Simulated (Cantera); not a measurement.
Mixture: C2H4 : O2 : N2 = 1 : 3.7 : 15.6 (molar parts), at 750 Torr, adiabatic and at constant pressure. Ignition delay is the time to a rise of 400 K.

Cantera simulation using GRI-Mech 3.0 (53 species, 325 reactions); the numbers are that mechanism's predictions, not measurements. GRI-Mech 3.0 was tuned for natural gas; its chemistry of ethylene as a main component is partial and can be far from experiment.

What does this change do: pressure from 750 Torr to 10500 Torr?


| quantity | before | after |
|---|---|---|
| delay at 1100 K | 6.41 ms | 10.7 ms |
| delay at 1250 K | 0.189 ms | 0.347 ms |
| delay at 1400 K | 59.8 µs | 18.2 µs |
| delay at 1550 K | 30.6 µs | 3.80 µs |
| apparent activation energy between 1475 and 1625 K | 75 kJ/mol | 140 kJ/mol |
The pressure lies above the range GRI-Mech 3.0 was tuned for (to about 10 atm).

What does this change do: C2H4 1 to 0.38 parts?


```json
[
 {"quantity": "delay at 1100 K", "before": "6.41 ms", "after": "3.73 ms"},
 {"quantity": "delay at 1250 K", "before": "0.189 ms", "after": "0.258 ms"},
 {"quantity": "delay at 1400 K", "before": "59.8 µs", "after": "0.128 ms"},
 {"quantity": "delay at 1550 K", "before": "30.6 µs", "after": "0.103 ms"}
]
```
Where the delays flatten at high temperature, the 400 K rule measures the pace of heat release, not the induction time.
